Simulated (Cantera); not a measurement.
**Metals in furnace atmospheres: Al + H2O + CO**

A closed system holds: 1 mol Al, 6.6 mol H2O, 27 mol CO.

Equilibrium computed with Cantera from the NASA thermochemical tables; the gas is ideal and each condensed phase is pure. Candidate condensed phases: Al, Al2O3, C, C6H6, C7H8, C8H18, H2O; 121 gas species. Gases not in the tables: Al(OH)3. The numbers say what is thermodynamically allowed, not how fast it happens.

Stable condensed phases:

```
T in K \ P in Pa
              10      35     120     440    1600    5500   19000   68000  240000  850000 3000000
   1898        A       A       A       A       A       A       A       A       A       A       A
   1798        A       A       A       A       A       A       A       A       A       A       A
   1698        A       A       A       A       A       A       A       A       A       A       A
   1598        A       A       A       A       A       A       A       A       A       A       A
   1498        A       A       A       A       A       A       A       A       A       A       A
   1398        A       A       A       A       A       A       A       A       A       A       A
   1298        A       A       A       A       A       A       A       A       A       A       A
   1198        A       A       A       A       A       A       A       A       A       A       B
   1098        A       A       A       A       A       A       A       A       A       B       B
    998        A       A       A       A       A       A       A       B       B       B       B
    898        A       A       A       A       A       B       B       B       B       B       B
    798        A       A       A       B       B       B       B       B       B       B       B
```

A: Al2O3; B: Al2O3 + C.
